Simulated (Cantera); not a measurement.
## Reactions in the system H-Li-N-O

Standard-state values (1 bar) from the NASA 1993 polynomials, evaluated with Cantera. Values are per mole of reaction as written; species without (g) are pure solids or liquids, kept so even where they would boil at 1 bar.

3 OH(g) + 10 Li(g) + NO₂(g) → 5 Li₂O + NH₃(g)

```csv
T (K),ΔH° (kJ),ΔS° (J/K),ΔG° (kJ),log10 K
300,-4784.7,-1796.9,-4245.6,739.22
1525,-4645.3,-1658.3,-2116.4,72.49
1575,-4635.9,-1652.2,-2033.6,67.44
1625,-4626.4,-1646.3,-1951.2,62.72
1675,-4616.7,-1640.4,-1869.0,58.28
1725,-4607.0,-1634.7,-1787.1,54.11
```

2 Li₂O + N(g) → NO₂(g) + 4 Li(g)

```json
[
 {"T (K)": "300", "ΔH° (kJ)": "1396.1", "ΔS° (J/K)": "566.1", "ΔG° (kJ)": "1226.3", "log10 K": "-213.51"},
 {"T (K)": "1525", "ΔH° (kJ)": "1332.5", "ΔS° (J/K)": "495.8", "ΔG° (kJ)": "576.4", "log10 K": "-19.74"},
 {"T (K)": "1575", "ΔH° (kJ)": "1328.7", "ΔS° (J/K)": "493.3", "ΔG° (kJ)": "551.7", "log10 K": "-18.30"},
 {"T (K)": "1625", "ΔH° (kJ)": "1324.9", "ΔS° (J/K)": "491.0", "ΔG° (kJ)": "527.1", "log10 K": "-16.94"},
 {"T (K)": "1675", "ΔH° (kJ)": "1321.1", "ΔS° (J/K)": "488.6", "ΔG° (kJ)": "502.6", "log10 K": "-15.67"},
 {"T (K)": "1725", "ΔH° (kJ)": "1317.2", "ΔS° (J/K)": "486.4", "ΔG° (kJ)": "478.2", "log10 K": "-14.48"}
]
```
